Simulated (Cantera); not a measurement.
**Thermodynamics of silicon oxide and oxynitride deposition, feed SiH4 + CO2**

A closed system holds: 1 mol SiH4, a varied amount of CO2, held at 22.0 mbar.

These are equilibrium values from Cantera (NASA tables, ideal gas, pure condensed phases), not measurements of a reactor. Candidate condensed phases: C, C6H6, C7H8, C8H18, H2O, Si, SiC, SiO2; 123 gas species. Mutual solubility and eutectic melting of coexisting phases are not modelled. The tables hold silica as quartz up to 1696 K and as liquid above; real silica turns to tridymite and cristobalite and melts near 1996 K. The numbers say what is thermodynamically allowed, not how fast it happens.

### Question
Map the stable condensed phases over T = 1148, 1198, 1248, 1298, 1348, 1398, 1448, 1498, 1548, 1598, 1648, 1698, 1748, 1798 K and n(CO2) in mol = 1.3, 1.7, 2.1, 2.7, 3.4, 4.3, 5.4, 6.9, 8.7, 11, 14, 17, 22.

### Answer
```
T in K \ n(CO2) in mol
         1.3 1.7 2.1 2.7 3.4 4.3 5.4 6.9 8.7  11  14  17  22
   1798    A   A   A   A   A   A   A   A   A   A   A   A   A
   1748    A   A   A   A   A   A   A   A   A   A   A   A   A
   1698    A   A   A   A   A   A   A   A   A   A   A   A   A
   1648    B   A   A   A   A   A   A   A   A   A   A   A   A
   1598    B   B   A   A   A   A   A   A   A   A   A   A   A
   1548    B   B   A   A   A   A   A   A   A   A   A   A   A
   1498    B   B   A   A   A   A   A   A   A   A   A   A   A
   1448    B   C   A   A   A   A   A   A   A   A   A   A   A
   1398    D   D   A   A   A   A   A   A   A   A   A   A   A
   1348    D   D   A   A   A   A   A   A   A   A   A   A   A
   1298    D   D   A   A   A   A   A   A   A   A   A   A   A
   1248    D   D   A   A   A   A   A   A   A   A   A   A   A
   1198    D   D   A   A   A   A   A   A   A   A   A   A   A
   1148    D   D   A   A   A   A   A   A   A   A   A   A   A
```
A: SiO2; B: SiC + SiO2; C: C + SiC + SiO2; D: C + SiO2.
